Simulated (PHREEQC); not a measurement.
PHREEQC input (Pitzer model, pitzer.dat):

```
SOLUTION 1
  temp 25
  units mol/kgw
  pH 7 charge
  S(6) 0.5
  Na 0.52
  K 0.48
  Br 0.056
END
```

Output (species under 1e-10 mol/kgw left out):

```
Initial solution 1.

-----------------------------Solution composition------------------------------

	Elements           Molality       Moles

	Br                5.600e-02   5.600e-02
	K                 4.800e-01   4.800e-01
	Na                5.200e-01   5.200e-01
	S(6)              5.000e-01   5.000e-01

----------------------------Description of solution----------------------------

                                       pH  =   2.167      Charge balance
                                       pe  =   4.000
    Specific Conductance (µS/cm,  25°C)  = 66619
                        Density (g/cm³)  =   1.06181
                               Volume (L)  =   1.02022
                        Activity of water  =   0.980
                 Ionic strength (mol/kgw)  =   1.473e+00
                       Mass of water (kg)  =   1.000e+00
                 Total alkalinity (eq/kg)  =  -5.600e-02
                       Temperature (°C)  =  25.00
                  Electrical balance (eq)  =  -2.204e-11
 Percent error, 100*(Cat-|An|)/(Cat+|An|)  =  -0.00
                               Iterations  =  14
                         Gamma iterations  =   4
                      Osmotic coefficient  =   0.70321
                         Density of water  =   0.99704
                                  Total H  = 1.110684e+02
                                  Total O  = 5.750622e+01

----------------------------Distribution of species----------------------------

                                                    MacInnes  MacInnes
                                MacInnes       Log       Log       Log    mole V
   Species          Molality    Activity  Molality  Activity     Gamma  cm³/mol

   H+              1.440e-02   6.801e-03    -1.842    -2.167    -0.326      0.00
   H2O             5.551e+01   9.803e-01     1.744    -0.009     0.000     18.07
Br            5.600e-02
   Br-             5.600e-02   3.294e-02    -1.252    -1.482    -0.230     25.59
K             4.800e-01
   K+              4.800e-01   2.292e-01    -0.319    -0.640    -0.321     10.08
Na            5.200e-01
   Na+             5.200e-01   2.621e-01    -0.284    -0.581    -0.297     -0.08
S(6)          5.000e-01
   SO4-2           4.584e-01   3.400e-02    -0.339    -1.469    -1.130     20.30
   HSO4-           4.160e-02   2.203e-02    -1.381    -1.657    -0.276     41.27

------------------------------Saturation indices-------------------------------

  Phase               SI** log IAP   log K(298 K,   1 atm)

  Arcanite         -0.87     -2.75   -1.88  K2SO4
  Glaserite        -1.63     -5.44   -3.80  NaK3(SO4)2
  H2O(g)           -1.51     -0.01    1.50  H2O
  Mirabilite       -1.48     -2.72   -1.24  Na2SO4:10H2O
  Misenite        -17.60    -28.40  -10.81  K8H6(SO4)7
  Thenardite       -2.33     -2.63   -0.30  Na2SO4

**For a gas, SI = log10(fugacity). Fugacity = pressure * phi / 1 atm.
  For ideal gases, phi = 1.
```

No solid was allowed to form. In brines, pH and single-ion activities rest on the MacInnes convention. Rows of some solids may be left out of the saturation table. The pe isn't typed and stays at its default of 4, so the indices of metals, sulfur and redox gases mean little.
